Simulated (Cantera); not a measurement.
## Reactions in the system Fe-O-S

Source: NASA polynomial tables (part measured, part estimated), evaluated in Cantera. Values are per mole of reaction as written; species without (g) are pure solids or liquids, kept so even where they would boil at 1 bar.

Fe₂(SO₄)₃ + 2 Fe = 2 Fe₂O₃ + 3 SO₂(g)

| T (K) | ΔH° (kJ) | ΔS° (J/K) | ΔG° (kJ) | log10 K |
|---|---|---|---|---|
| 300 | 41.9 | 557.3 | -125.2 | 21.81 |
| 550 | 43.7 | 562.1 | -265.4 | 25.21 |
| 575 | 43.8 | 562.2 | -279.5 | 25.39 |
| 600 | 43.8 | 562.2 | -293.5 | 25.55 |
| 625 | 43.9 | 562.4 | -307.6 | 25.71 |
| 650 | 44.0 | 562.5 | -321.6 | 25.85 |
| 675 | 44.1 | 562.7 | -335.7 | 25.98 |
| 700 | 44.3 | 563.0 | -349.8 | 26.10 |

3 S + 12 O(g) + 2 Fe = Fe₂(SO₄)₃

```json
[
 {"T (K)": "300", "ΔH° (kJ)": "-5573.3", "ΔS° (J/K)": "-1776.8", "ΔG° (kJ)": "-5040.3", "log10 K": "877.58", "condensed phases": "S(s), Fe(α), Fe₂(SO₄)₃(s)"},
 {"T (K)": "550", "ΔH° (kJ)": "-5605.0", "ΔS° (J/K)": "-1855.0", "ΔG° (kJ)": "-4584.8", "log10 K": "435.42", "condensed phases": "S(l), Fe(α), Fe₂(SO₄)₃(s)"},
 {"T (K)": "575", "ΔH° (kJ)": "-5606.9", "ΔS° (J/K)": "-1858.4", "ΔG° (kJ)": "-4538.4", "log10 K": "412.27", "condensed phases": "S(l), Fe(α), Fe₂(SO₄)₃(s)"},
 {"T (K)": "600", "ΔH° (kJ)": "-5608.6", "ΔS° (J/K)": "-1861.2", "ΔG° (kJ)": "-4491.9", "log10 K": "391.04", "condensed phases": "S(l), Fe(α), Fe₂(SO₄)₃(s)"},
 {"T (K)": "625", "ΔH° (kJ)": "-5610.0", "ΔS° (J/K)": "-1863.5", "ΔG° (kJ)": "-4445.3", "log10 K": "371.51", "condensed phases": "S(l), Fe(α), Fe₂(SO₄)₃(s)"},
 {"T (K)": "650", "ΔH° (kJ)": "-5611.2", "ΔS° (J/K)": "-1865.4", "ΔG° (kJ)": "-4398.7", "log10 K": "353.48", "condensed phases": "S(l), Fe(α), Fe₂(SO₄)₃(s)"},
 {"T (K)": "675", "ΔH° (kJ)": "-5612.2", "ΔS° (J/K)": "-1866.9", "ΔG° (kJ)": "-4352.0", "log10 K": "336.77", "condensed phases": "S(l), Fe(α), Fe₂(SO₄)₃(s)"},
 {"T (K)": "700", "ΔH° (kJ)": "-5613.0", "ΔS° (J/K)": "-1868.1", "ΔG° (kJ)": "-4305.3", "log10 K": "321.26", "condensed phases": "S(l), Fe(α), Fe₂(SO₄)₃(s)"}
]
```
